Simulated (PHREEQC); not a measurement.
A solution holds 3.8 mmol/kgw PbCl2 and 11 mmol/kgw KBr, at 25 °C. Closed to the air; pH follows from the charge balance.

Equilibrium calculation in PHREEQC: ion-association model, phreeqc.dat.

Task: Give the saturation index SI = log(IAP/K) of Sylvite (KCl), Pb(OH)2 (Pb(OH)2), before anything precipitates. Which could form?

Result: Sylvite -5.13; Pb(OH)2 -0.49. All of them are undersaturated. (pH 5.25.)
